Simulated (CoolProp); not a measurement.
A simple Rankine cycle with 1-butene: condensing at 294.15 K, boiler at 2.93 MPa, turbine inlet 402.6 K, turbine efficiency 0.7, pump efficiency 0.6, no recuperator. Each further row changes one setting.

Computed with CoolProp (reference Helmholtz-energy equation of state, Lemmon 2005). It is a short technical equation, of lower accuracy than the large ones.

| case | thermal efficiency (%) | net work (kJ/kg) | heat in (kJ/kg) | turbine exit temperature (K) | volume ratio over the turbine |
|---|---|---|---|---|---|
| as stated | 13.1 | 61.0 | 465 | 317.6 | 14.5 |
| turbine inlet 422.6 K | 13.5 | 71.3 | 526 | 347.2 | 12.8 |
| condensing temperature 286.15 K | 14.2 | 68.4 | 483 | 311.8 | 18.7 |
| boiler pressure 2.05 MPa | 12.2 | 62.0 | 508 | 342.1 | 8.42 |
| turbine efficiency 0.6 | 11.0 | 51.3 | 465 | 323.4 | 14.8 |
